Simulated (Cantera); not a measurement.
**Adiabatic ignition**

An adiabatic, constant-pressure homogeneous reactor starts with 20.3 % CH3OH, 12.7 % O2, 47.8 % N2, 15.5 % H2O, 3.66 % CO2, at 1350 K and 1.68 atm.

Detailed kinetics in Cantera: GRI-Mech 3.0 (53 species, 325 reactions). GRI-Mech 3.0 was tuned for natural gas; its chemistry of methanol as a main component is partial and can be far from experiment.

```json
[
 {"t (s)": "3.00e-6", "T (K)": "1350", "x CH3OH": "0.203", "x O2": "0.127", "x H2O": "0.155", "x H2O2": "3.66e-9", "x CH2O": "4.65e-6"},
 {"t (s)": "6.59e-6", "T (K)": "1350", "x CH3OH": "0.203", "x O2": "0.127", "x H2O": "0.155", "x H2O2": "2.24e-8", "x CH2O": "1.14e-5"},
 {"t (s)": "1.45e-5", "T (K)": "1350", "x CH3OH": "0.203", "x O2": "0.127", "x H2O": "0.155", "x H2O2": "1.50e-7", "x CH2O": "2.83e-5"},
 {"t (s)": "3.18e-5", "T (K)": "1350", "x CH3OH": "0.203", "x O2": "0.127", "x H2O": "0.155", "x H2O2": "1.03e-6", "x CH2O": "7.22e-5"},
 {"t (s)": "6.98e-5", "T (K)": "1350", "x CH3OH": "0.203", "x O2": "0.127", "x H2O": "0.155", "x H2O2": "6.24e-6", "x CH2O": "0.000212"},
 {"t (s)": "0.000153", "T (K)": "1350", "x CH3OH": "0.202", "x O2": "0.127", "x H2O": "0.155", "x H2O2": "3.57e-5", "x CH2O": "0.000943"},
 {"t (s)": "0.000337", "T (K)": "1365", "x CH3OH": "0.187", "x O2": "0.120", "x H2O": "0.161", "x H2O2": "0.000731", "x CH2O": "0.0125"},
 {"t (s)": "0.000739", "T (K)": "2147", "x CH3OH": "<1e-12", "x O2": "2.31e-5", "x H2O": "0.292", "x H2O2": "1.53e-8", "x CH2O": "1.26e-8"},
 {"t (s)": "0.00162", "T (K)": "2167", "x CH3OH": "<1e-12", "x O2": "3.48e-6", "x H2O": "0.294", "x H2O2": "2.71e-9", "x CH2O": "1.31e-8"},
 {"t (s)": "0.00357", "T (K)": "2169", "x CH3OH": "<1e-12", "x O2": "2.24e-6", "x H2O": "0.294", "x H2O2": "1.80e-9", "x CH2O": "1.32e-8"},
 {"t (s)": "0.00783", "T (K)": "2169", "x CH3OH": "<1e-12", "x O2": "2.21e-6", "x H2O": "0.294", "x H2O2": "1.78e-9", "x CH2O": "1.32e-8"},
 {"t (s)": "0.0172", "T (K)": "2169", "x CH3OH": "<1e-12", "x O2": "2.21e-6", "x H2O": "0.294", "x H2O2": "1.78e-9", "x CH2O": "1.32e-8"},
 {"t (s)": "0.0378", "T (K)": "2169", "x CH3OH": "<1e-12", "x O2": "2.21e-6", "x H2O": "0.294", "x H2O2": "1.78e-9", "x CH2O": "1.32e-8"},
 {"t (s)": "0.0829", "T (K)": "2169", "x CH3OH": "<1e-12", "x O2": "2.21e-6", "x H2O": "0.294", "x H2O2": "1.78e-9", "x CH2O": "1.32e-8"},
 {"t (s)": "0.182", "T (K)": "2169", "x CH3OH": "<1e-12", "x O2": "2.21e-6", "x H2O": "0.294", "x H2O2": "1.78e-9", "x CH2O": "1.32e-8"},
 {"t (s)": "0.400", "T (K)": "2169", "x CH3OH": "<1e-12", "x O2": "2.21e-6", "x H2O": "0.294", "x H2O2": "1.78e-9", "x CH2O": "1.32e-8"}
]
```
x: mole fraction; the columns are a selection and need not sum to one.

```yaml
time_of_steepest_temperature_rise: 0.413 ms
temperature at 0.400 s: 2169 K
equilibrium_temperature: 2169 K
x(CH3OH) at 0.400 s: <1e-12 (gas-phase equilibrium <1e-12)
x(O2) at 0.400 s: 2.21e-6 (gas-phase equilibrium 2.21e-6)
x(H2O) at 0.400 s: 0.294 (gas-phase equilibrium 0.294)
```
